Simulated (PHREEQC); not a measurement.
Part of a PHREEQC output (ion-association model, phreeqc.dat) (species under 1e-09 mol/kgw left out):

```
Initial solution 1.

-----------------------------Solution composition------------------------------

	Elements           Molality       Moles

	C(4)              5.100e-04   5.100e-04
	K                 5.500e-03   5.500e-03
	Si                2.900e-06   2.900e-06

----------------------------Description of solution----------------------------

                                       pH  =  10.417      Charge balance
                                       pe  =   4.000
    Specific Conductance (µS/cm,  70°C)  = 2853
                        Density (g/cm³)  =   0.97804
                               Volume (L)  =   1.02278
                        Activity of water  =   1.000
                 Ionic strength (mol/kgw)  =   5.865e-03
                       Mass of water (kg)  =   1.000e+00
                 Total alkalinity (eq/kg)  =   5.500e-03
                       Total CO2 (mol/kg)  =   5.100e-04
                       Temperature (°C)  =  70.00
                  Electrical balance (eq)  =   0.000e+00
 Percent error, 100*(Cat-|An|)/(Cat+|An|)  =   0.00
                               Iterations  =   9
                                  Total H  = 1.110172e+02
                                  Total O  = 5.551238e+01

----------------------------Distribution of species----------------------------

                                               Log       Log       Log    mole V
   Species          Molality    Activity  Molality  Activity     Gamma  cm³/mol

   OH-             4.622e-03   4.223e-03    -2.335    -2.374    -0.039     -4.17
   H2O             5.551e+01   9.998e-01     1.744    -0.000     0.000     18.43
C(4)          5.100e-04
   CO3-2           3.652e-04   2.585e-04    -3.437    -3.588    -0.150     -7.22
   HCO3-           1.448e-04   1.328e-04    -3.839    -3.877    -0.038     25.78
   CO2             1.032e-08   1.034e-08    -7.986    -7.986     0.001     36.77
K             5.500e-03
   K+              5.500e-03   5.026e-03    -2.260    -2.299    -0.039      9.89
Si            2.900e-06
   H3SiO4-         2.652e-06   2.425e-06    -5.576    -5.615    -0.039     27.76
   H4SiO4          1.906e-07   1.909e-07    -6.720    -6.719     0.001     49.70
   H2SiO4-2        5.768e-08   4.082e-08    -7.239    -7.389    -0.150     (0)

------------------------------Saturation indices-------------------------------

  Phase               SI** log IAP   log K(343 K,   1 atm)

  Chalcedony       -3.62     -6.72   -3.10  SiO2
  CO2(g)           -6.14     -7.99   -1.85  CO2
  H2(g)           -29.02    -32.15   -3.14  H2
  H2O(g)           -0.52     -0.00    0.51  H2O
  O2(g)           -12.37    -15.45   -3.09  O2
  Quartz           -3.31     -6.72   -3.40  SiO2
  SiO2(a)          -4.33     -6.72   -2.39  SiO2

**For a gas, SI = log10(fugacity). Fugacity = pressure * phi / 1 atm.
  For ideal gases, phi = 1.
```

Task: What share of the C does its main species hold, and what mean charge does dissolved C carry?

Result: CO3-2 holds 72 % of the C; over all its species the charge per C is -1.72.

Precipitation was switched off in this run. Species that the database lacks are ignored. At this temperature some constants are extrapolated from 25 °C, and those without enthalpy data are left unchanged. Rows of some solids may be left out of the saturation table. The pe isn't typed and stays at its default of 4, so the indices of metals, sulfur and redox gases mean little. Solids whose constants lack an enthalpy keep their 25 °C log K in the table.
